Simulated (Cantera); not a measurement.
**Ignition delay**

Mixture: 5.81 % C2H4, 19.8 % O2, 74.4 % N2, equivalence ratio 0.88, at 1.20 bar, adiabatic and at constant pressure. Ignition delay is the time to a rise of 400 K.

Computed with Cantera and GRI-Mech 3.0 (53 species, 325 reactions). GRI-Mech 3.0 was tuned for natural gas; its chemistry of ethylene as a main component is partial and can be far from experiment.

```json
[
 {"T0 (K)": "1225", "delay (ms)": "0.249"},
 {"T0 (K)": "1300", "delay (ms)": "0.0958"},
 {"T0 (K)": "1375", "delay (ms)": "0.0543"},
 {"T0 (K)": "1450", "delay (ms)": "0.0359"},
 {"T0 (K)": "1525", "delay (ms)": "0.0257"},
 {"T0 (K)": "1600", "delay (ms)": "0.0194"},
 {"T0 (K)": "1675", "delay (ms)": "0.0152"}
]
```

```json
{
 "apparent activation energy between 1525 and 1675 K": "75 kJ/mol"
}
```
